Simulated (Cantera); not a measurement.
Source: NASA polynomial tables (part measured, part estimated), evaluated in Cantera. Values are per mole of reaction as written; species without (g) are pure solids or liquids, kept so even where they would boil at 1 bar. NbO: taken at fixed stoichiometry.

Q: Between 300 and 1950 K, where is each reaction favourable under standard conditions?
- 1.143 Ti + O2(g) → 0.2857 Ti4O7
- 1.333 Ti + O2(g) → 0.6667 Ti2O3
- 2 Sr + O2(g) → 2 SrO

A: 
- 1.143 Ti + O2(g) → 0.2857 Ti4O7: ΔG° is -918 kJ at 300 K and -633 kJ at 1950 K; it stays negative (K > 1). ΔH° is -975 kJ and ΔS° -175 J/K at 1950 K.
- 1.333 Ti + O2(g) → 0.6667 Ti2O3: ΔG° is -956 kJ at 300 K and -667 kJ at 1950 K; it stays negative (K > 1). ΔH° is -1008 kJ and ΔS° -175 J/K at 1950 K.
- 2 Sr + O2(g) → 2 SrO: ΔG° is -1123 kJ at 300 K and -793 kJ at 1950 K; it stays negative (K > 1). ΔH° is -1184 kJ and ΔS° -200 J/K at 1950 K.
